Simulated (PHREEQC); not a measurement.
Model water analysis in mmol/kgw, 60 °C, pH 7.3, pe 1.3:

```json
[
 {"constituent": "Na", "mmol/kgw": "134"},
 {"constituent": "K", "mmol/kgw": "6.51"},
 {"constituent": "Ca", "mmol/kgw": "7"},
 {"constituent": "Mg", "mmol/kgw": "49.7"},
 {"constituent": "Cl", "mmol/kgw": "240"},
 {"constituent": "S(6)", "mmol/kgw": "10.9"},
 {"constituent": "Alkalinity (meq/kgw)", "mmol/kgw": "0.876"},
 {"constituent": "Fe(2)", "mmol/kgw": "3.43"},
 {"constituent": "N(-3)", "mmol/kgw": "0.996"},
 {"constituent": "Ba", "mmol/kgw": "0.02"},
 {"constituent": "Mn(2)", "mmol/kgw": "0.208"},
 {"constituent": "Li", "mmol/kgw": "3.44"},
 {"constituent": "Si", "mmol/kgw": "0.819"}
]
```

Valence states are taken as typed.

Model: ion-association model, wateq4f.dat, run in PHREEQC.

Each row changes one thing in this solution. Precipitation was switched off in this run.

| case | ionic strength (mol/kgw) | MgSO4 (mol/kgw) | SO4-2 (mol/kgw) | Fe+2 (mol/kgw) | NaSO4- (mol/kgw) | HCO3- (mol/kgw) | SI of Chalcedony (SiO2) | SI of Magnesite (MgCO3) |
|---|---|---|---|---|---|---|---|---|
| as made | 0.308 | 0.00557 | 0.00391 | 0.00287 | 0.000729 | 0.000476 | +0.13 | +0.29 |
| temperature from 60 to 15 °C at the same typed pH | 0.316 | 0.00352 | 0.00574 | 0.00293 | 0.000905 | 0.000635 | +0.62 | -0.43 |
| pH from 7.3 to 6.8 at the same alkalinity | 0.308 | 0.00557 | 0.00391 | 0.00291 | 0.000728 | 0.000590 | +0.14 | -0.11 |
| pH from 7.3 to 6.3 at the same alkalinity | 0.308 | 0.00557 | 0.00391 | 0.00292 | 0.000728 | 0.000631 | +0.14 | -0.59 |

Some of these states are supersaturated (in Siderite, Barite, for instance). At this temperature some constants are extrapolated from 25 °C, and those without enthalpy data are left unchanged.
